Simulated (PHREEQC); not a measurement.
Part of a PHREEQC output (ion-association model, phreeqc.dat) (species under 1e-09 mol/kgw left out):

```
Initial solution 1.

-----------------------------Solution composition------------------------------

	Elements           Molality       Moles

	Cl                2.100e-03   2.100e-03
	Cu(2)             2.300e-04   2.300e-04
	Na                1.340e-04   1.340e-04
	S(6)              2.970e-04   2.970e-04

----------------------------Description of solution----------------------------

                                       pH  =   2.730      Charge balance
                                       pe  =   4.000
    Specific Conductance (µS/cm,  85°C)  = 2329
                        Density (g/cm³)  =   0.96869
                               Volume (L)  =   1.03245
                        Activity of water  =   1.000
                 Ionic strength (mol/kgw)  =   2.935e-03
                       Mass of water (kg)  =   1.000e+00
                 Total alkalinity (eq/kg)  =  -2.100e-03
                       Temperature (°C)  =  85.00
                  Electrical balance (eq)  =   3.668e-12
 Percent error, 100*(Cat-|An|)/(Cat+|An|)  =   0.00
                               Iterations  =   9
                                  Total H  = 1.110145e+02
                                  Total O  = 5.550740e+01

----------------------------Distribution of species----------------------------

                                               Log       Log       Log    mole V
   Species          Molality    Activity  Molality  Activity     Gamma  cm³/mol

   H+              1.980e-03   1.861e-03    -2.703    -2.730    -0.027      0.00
   H2O             5.551e+01   9.999e-01     1.744    -0.000     0.000     18.60
Cl            2.100e-03
   Cl-             2.089e-03   1.953e-03    -2.680    -2.709    -0.029     17.14
   CuCl+           1.066e-05   9.969e-06    -4.972    -5.001    -0.029     -7.66
   CuCl2           1.793e-08   1.794e-08    -7.746    -7.746     0.000     68.41
Cu(2)         2.300e-04
   Cu+2            2.131e-04   1.644e-04    -3.671    -3.784    -0.113    -28.50
   CuCl+           1.066e-05   9.969e-06    -4.972    -5.001    -0.029     -7.66
   CuSO4           6.204e-06   6.208e-06    -5.207    -5.207     0.000     17.11
   CuCl2           1.793e-08   1.794e-08    -7.746    -7.746     0.000     68.41
Na            1.340e-04
   Na+             1.339e-04   1.253e-04    -3.873    -3.902    -0.029      0.18
   NaSO4-          1.206e-07   1.129e-07    -6.919    -6.947    -0.028      8.49
S(6)          2.970e-04
   SO4-2           1.707e-04   1.310e-04    -3.768    -3.883    -0.115     14.66
   HSO4-           1.200e-04   1.122e-04    -3.921    -3.950    -0.029     41.21
   CuSO4           6.204e-06   6.208e-06    -5.207    -5.207     0.000     17.11
   NaSO4-          1.206e-07   1.129e-07    -6.919    -6.947    -0.028      8.49

------------------------------Saturation indices-------------------------------

  Phase               SI** log IAP   log K(358 K,   1 atm)

  H2(g)           -13.70    -16.83   -3.12  H2
  H2O(g)           -0.25     -0.00    0.25  H2O
  Halite           -8.22     -6.61    1.61  NaCl
  O2(g)           -39.50    -42.61   -3.11  O2

**For a gas, SI = log10(fugacity). Fugacity = pressure * phi / 1 atm.
  For ideal gases, phi = 1.
```

Task: What share of the S does its main species hold, and what mean charge does dissolved S carry?

Result: SO4-2 holds 57 % of the S; over all its species the charge per S is -1.55.

Precipitation was switched off in this run. Species that the database lacks are ignored. Constants without temperature data keep their 25 °C values here. Rows of some solids may be left out of the saturation table. The pe isn't typed and stays at its default of 4, so the indices of metals, sulfur and redox gases mean little. Solids whose constants lack an enthalpy keep their 25 °C log K in the table.
